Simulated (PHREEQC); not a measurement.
A PHREEQC input (ion-association model, wateq4f.dat):

```
SOLUTION 1
  temp 25
  units mg/kgw
  pH 5.84
  pe 12
  Na 0.0579
  K 7.9e-06
  Ca 0.118
  Mg 0.00493
  Cl 0.0649
  S(6) 0.11 as SO4
  Alkalinity 0.29 as HCO3
  Zn 0.0162
  Sr 0.0162
END
USE solution 9
EQUILIBRIUM_PHASES 1
  Celestite 0 0
  CO2(g) -2.5 10
END
```

It stops with these messages:

```
ERROR: Solution 9 not found.
```

The fault: USE names a solution that was never defined. The line should read `USE solution 1` where the input has `USE solution 9`. With the mend the run ends at pH 5.30 and ionic strength 1.90e-5 mol/kgw.
